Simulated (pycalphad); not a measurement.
## Effect of Ti content in Si-Ti

Computed with pycalphad from the COST 507 light-alloy database (1999), at 1 atm. These are 1990s assessments: newer ones move some temperatures and phases. Amounts are mole fractions of atoms.

```json
[
 {"alloy": "Si-6.146Ti (wt.%)", "liquidus (°C)": "1404", "first solid": "diamond (Si)", "solidus (°C)": "1331", "phases at 727 °C": "diamond (Si) 0.89, SI2TI 0.11"},
 {"alloy": "Si-11.99Ti (wt.%)", "liquidus (°C)": "1400", "first solid": "diamond (Si)", "solidus (°C)": "1331", "phases at 727 °C": "diamond (Si) 0.78, SI2TI 0.22"},
 {"alloy": "Si-17.55Ti (wt.%)", "liquidus (°C)": "1393", "first solid": "diamond (Si)", "solidus (°C)": "1331", "phases at 727 °C": "diamond (Si) 0.67, SI2TI 0.33"},
 {"alloy": "Si-22.84Ti (wt.%)", "liquidus (°C)": "(withheld)", "first solid": "diamond (Si)", "solidus (°C)": "1331", "phases at 727 °C": "(withheld)"},
 {"alloy": "Si-57.65Ti (wt.%)", "liquidus (°C)": "1763", "first solid": "SI4TI5", "solidus (°C)": "1474", "phases at 727 °C": "SITI 0.66, SI2TI 0.34"},
 {"alloy": "Si-71.21Ti (wt.%)", "liquidus (°C)": "2105", "first solid": "SI3TI5", "solidus (°C)": "1919", "phases at 727 °C": "SI3TI5 0.57, SI4TI5 0.43"}
]
```

**Question.** Some entries are withheld; supply them.

**Answer.** 
- Si-22.84Ti (wt.%), liquidus (°C): 1372
- Si-22.84Ti (wt.%), phases at 727 °C: diamond (Si) 0.56, SI2TI 0.44

Database names, with the compositions (at.%) that they take in these runs: SI2TI: Si 67 Ti 33; SI4TI5: Ti 56 Si 44; SITI: Si 50 Ti 50; SI3TI5: Ti 60-62 Si 38-40.
